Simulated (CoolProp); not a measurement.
The fluid at 451.34 K and 0.462 MPa is throttled through a valve to 0.173 MPa with no heat exchange. The same conditions are run with several fluids, on thermodynamics alone (safety and materials aside).

The numbers come from the reference Helmholtz-energy equation of state of each fluid (carbonyl sulfide: Lemmon 2006; CHF3 (R23): Penoncello 2003; sulfur dioxide: Gao 2016; R152A: Outcalt 1996; water: Wagner 2002) in CoolProp.

Rank carbonyl sulfide, CHF3 (R23), sulfur dioxide, R152A, water by temperature change (K), highest first.

CHF3 (R23) (-1.2), R152A (-2.1), carbonyl sulfide (-2.2), sulfur dioxide (-3.2), water (-8.6)

```tsv
fluid	final density (kg/m³)
carbonyl sulfide	2.80
CHF3 (R23)	3.25
sulfur dioxide	2.99
R152A	3.09
water	0.857
```
